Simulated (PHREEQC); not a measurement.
PHREEQC input (ion-association model, wateq4f.dat):

```
SOLUTION 1
  temp 30
  units mol/kgw
  pH 7 charge
  F 0.38
  Cs 0.16
  Cl 0.004
END
```

Output (species under 1e-10 mol/kgw left out):

```
Initial solution 1.

-----------------------------Solution composition------------------------------

	Elements           Molality       Moles

	Cl                4.000e-03   4.000e-03
	Cs                1.600e-01   1.600e-01
	F                 3.800e-01   3.800e-01

----------------------------Description of solution----------------------------

                                       pH  =   3.030      Charge balance
                                       pe  =   4.000
                        Activity of water  =   0.992
                 Ionic strength (mol/kgw)  =   1.612e-01
                       Mass of water (kg)  =   1.000e+00
                 Total alkalinity (eq/kg)  =  -2.240e-01
                       Temperature (°C)  =  30.00
                  Electrical balance (eq)  =  -6.100e-11
 Percent error, 100*(Cat-|An|)/(Cat+|An|)  =  -0.00
                               Iterations  =   8
                                  Total H  = 1.112364e+02
                                  Total O  = 5.550622e+01

----------------------------Distribution of species----------------------------

                                               Log       Log       Log    mole V
   Species          Molality    Activity  Molality  Activity     Gamma  cm³/mol

   H+              1.159e-03   9.327e-04    -2.936    -3.030    -0.094      0.00
   H2O             5.551e+01   9.921e-01     1.744    -0.003     0.000     18.09
Cl            4.000e-03
   Cl-             4.000e-03   2.906e-03    -2.398    -2.537    -0.139     (0)
Cs            1.600e-01
   Cs+             1.600e-01   1.207e-01    -0.796    -0.918    -0.123     (0)
F             3.800e-01
   HF              1.140e-01   1.183e-01    -0.943    -0.927     0.016     (0)
   F-              1.069e-01   7.721e-02    -0.971    -1.112    -0.141     (0)
   HF2-            5.028e-02   3.632e-02    -1.299    -1.440    -0.141     (0)
   H2F2            2.929e-02   3.040e-02    -1.533    -1.517     0.016     (0)

------------------------------Saturation indices-------------------------------

  Phase               SI** log IAP   log K(303 K,   1 atm)

  H2(g)           -14.06    -17.23   -3.17  H2
  H2O(g)           -1.39     -0.00    1.38  H2O
  O2(g)           -53.41    -56.34   -2.93  O2

**For a gas, SI = log10(fugacity). Fugacity = pressure * phi / 1 atm.
  For ideal gases, phi = 1.
```

Precipitation was switched off in this run. Complexes and solids missing from the database can't appear. wateq4f.dat counts part of the HF as a dimer, H2F2, which phreeqc.dat doesn't know; its constant is uncertain. Rows of some solids may be left out of the saturation table. The pe isn't typed and stays at its default of 4, so the indices of metals, sulfur and redox gases mean little.
